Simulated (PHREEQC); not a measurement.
Copper plating or etch bath: an equilibrium model

A solution holds 0.0037 mol/kgw Cu(BF4)2, 6.6e-05 mol/kgw H2SO4 and 0.048 mol/kgw NaCl, at 25 °C. Closed to the air; pH follows from the charge balance.

All values are PHREEQC results (ion-association model, wateq4f.dat), not measurements.

Problem. Give the saturation index SI = log(IAP/K) of Atacamite (Cu2(OH)3Cl), Tenorite (CuO), CuF2:2H2O (CuF2:2H2O), Chalcanthite (CuSO4:5H2O), Halite (NaCl), Cu(OH)2 (Cu(OH)2), before anything precipitates. Which could form?

Solution. Atacamite -5.59; Tenorite -4.57; CuF2:2H2O -3.73; Chalcanthite -4.82; Halite -4.41; Cu(OH)2 -5.59. All of them are undersaturated. (pH 2.92.)

Real BF4- forms and hydrolyses slowly; the run takes it at equilibrium.
